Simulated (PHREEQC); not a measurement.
PHREEQC input (Pitzer model, pitzer.dat):

```
SOLUTION 1
  temp 23
  units mmol/kgw
  pH 7 charge
  Li 0.044
  Si 0.0008
  Na 0.0016
  C(4) 0.056
  K 0.112
END
```

Output (species under 1e-12 mol/kgw left out):

```
Initial solution 1.

-----------------------------Solution composition------------------------------

	Elements           Molality       Moles

	C(4)              5.600e-05   5.600e-05
	K                 1.120e-04   1.120e-04
	Li                4.400e-05   4.400e-05
	Na                1.600e-06   1.600e-06
	Si                8.000e-07   8.000e-07

----------------------------Description of solution----------------------------

                                       pH  =   9.980      Charge balance
                                       pe  =   4.000
    Specific Conductance (µS/cm,  23°C)  = 29
                        Density (g/cm³)  =   0.99755
                               Volume (L)  =   1.00247
                        Activity of water  =   1.000
                 Ionic strength (mol/kgw)  =   1.747e-04
                       Mass of water (kg)  =   1.000e+00
                 Total alkalinity (eq/kg)  =   1.576e-04
                       Total CO2 (mol/kg)  =   5.600e-05
                       Temperature (°C)  =  23.00
                  Electrical balance (eq)  =  -1.190e-16
 Percent error, 100*(Cat-|An|)/(Cat+|An|)  =  -0.00
                               Iterations  =  11
                         Gamma iterations  =   2
                      Osmotic coefficient  =   0.99409
                         Density of water  =   0.99754
                                  Total H  = 1.110126e+02
                                  Total O  = 5.550647e+01

----------------------------Distribution of species----------------------------

                                                    MacInnes  MacInnes
                                MacInnes       Log       Log       Log    mole V
   Species          Molality    Activity  Molality  Activity     Gamma  cm³/mol

   OH-             8.407e-05   8.280e-05    -4.075    -4.082    -0.007     -4.21
   H+              1.064e-10   1.048e-10    -9.973    -9.980    -0.007      0.00
   H2O             5.551e+01   1.000e+00     1.744    -0.000     0.000     18.06
C(4)          5.600e-05
   HCO3-           3.891e-05   3.832e-05    -4.410    -4.417    -0.007     24.57
   CO3-2           1.708e-05   1.607e-05    -4.767    -4.794    -0.027     -4.04
   CO2             9.045e-09   9.045e-09    -8.044    -8.044     0.000     34.33
K             1.120e-04
   K+              1.120e-04   1.103e-04    -3.951    -3.957    -0.007      8.93
Li            4.400e-05
   Li+             4.400e-05   4.333e-05    -4.357    -4.363    -0.007     -1.37
Na            1.600e-06
   Na+             1.600e-06   1.577e-06    -5.796    -5.802    -0.006     -1.61
Si            8.000e-07
   H3SiO4-         4.567e-07   4.498e-07    -6.340    -6.347    -0.007     27.91
   H4SiO4          3.430e-07   3.430e-07    -6.465    -6.465     0.000     52.25
   H2SiO4-2        2.723e-10   2.559e-10    -9.565    -9.592    -0.027     (0)

------------------------------Saturation indices-------------------------------

  Phase               SI** log IAP   log K(296 K,   1 atm)

  Chalcedony       -2.89     -6.46   -3.57  SiO2
  CO2(g)           -6.60     -8.04   -1.44  CO2
  H2O(g)           -1.55     -0.00    1.55  H2O
  Kalicinite       -8.79    -18.73   -9.94  KHCO3
  Nahcolite        -9.83    -20.58  -10.74  NaHCO3
  Natron          -15.57    -16.40   -0.82  Na2CO3:10H2O
  Quartz           -2.46     -6.46   -4.01  SiO2
  SiO2(a)          -3.79     -6.46   -2.68  SiO2
  Trona           -25.59    -36.97  -11.38  Na3H(CO3)2:2H2O

**For a gas, SI = log10(fugacity). Fugacity = pressure * phi / 1 atm.
  For ideal gases, phi = 1.
```

Precipitation was switched off in this run. Species that the database lacks are ignored. Rows of some solids may be left out of the saturation table. The pe isn't typed and stays at its default of 4, so the indices of metals, sulfur and redox gases mean little.
